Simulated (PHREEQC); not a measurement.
Predominance of Mn at 25 °C: total Mn 1e-05 mol/kgw, Br 0.00018, in an inert sodium salt; pH is set by adding NaOH or an inert acid, and the ionic strength runs from 0.011 to 0.15 mol/kgw over the map. No CO2 enters from the air. The second axis is pe, inside the stability field of water, with full redox equilibrium. Only these solids could form: Pyrochroite, Pyrolusite, Manganite, Hausmannite, Bixbyite.  Each point names the form that holds most of the Mn.

Computed with PHREEQC (ion-association model, wateq4f.dat).

Task: Which form predominates at each of these points? (1) pH 1, pe 15.5 (Eh 0.92 V); (2) pH 12, pe -2.5 (Eh -0.15 V); (3) pH 10, pe 8 (Eh 0.47 V); (4) pH 5, pe 11 (Eh 0.65 V).

Result: (1) Mn+2; (2) Hausmannite (solid); (3) Pyrolusite (solid); (4) Mn+2.

Phases and species missing from the database can't appear, and slow reactions may keep a real system off this map.  Bromine and chlorine redox is not in the database.
